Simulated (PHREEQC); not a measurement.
NaF is added in steps, without added water, to 1 kg of water holding 0.1 mol HF, 0.021 mol (CH3)4NF, 0.00042 mol H2SiF6 and 0.0012 mol H2SO4, at 20 °C. Oxygen alone is held at its pressure in air (log pO2 = -0.68). The system is closed to CO2. The run lets SiO2(a) precipitate or redissolve, and no other solid.

Base run: PHREEQC, ion-association model, phreeqc.dat. Each further column changes one thing. The table gives F- (mol/kgw).

| NaF added (mol) | base | H2SiF6 left out | temperature from 20 to 35 °C | H2SO4 from 0.0012 to 0.00132 mol/kgw | no solid may form |
|---|---|---|---|---|---|
| 0 | 0.0173 | 0.0179 | 0.0162 | 0.0172 | 0.0173 |
| 0.01188 | 0.0250 | 0.0256 | 0.0238 | 0.0249 | 0.0250 |
| 0.03562 | 0.0418 | 0.0425 | 0.0404 | 0.0416 | 0.0418 |
| 0.0475 | 0.0505 | 0.0512 | 0.0490 | 0.0503 | 0.0505 |
| 0.05937 | 0.0594 | 0.0601 | 0.0578 | 0.0592 | 0.0594 |
| 0.08313 | 0.0775 | 0.0783 | 0.0757 | 0.0773 | 0.0775 |
| 0.095 | 0.0866 | 0.0874 | 0.0848 | 0.0864 | 0.0866 |
| 0.1069 | 0.0959 | 0.0967 | 0.0939 | 0.0956 | 0.0959 |
| 0.1306 | 0.114 | 0.115 | 0.112 | 0.114 | 0.114 |
| 0.1425 | 0.124 | 0.125 | 0.122 | 0.124 | 0.124 |
| 0.1544 | 0.133 | 0.134 | 0.131 | 0.133 | 0.133 |
| 0.1781 | 0.152 | 0.153 | 0.150 | 0.152 | 0.152 |
| 0.19 | 0.162 | 0.163 | 0.159 | 0.161 | 0.162 |

(CH3)4N+ isn't in the database: it is added as a free cation with an ion size of 4 Å. SiF6-2 is the database's only silicon fluoride.
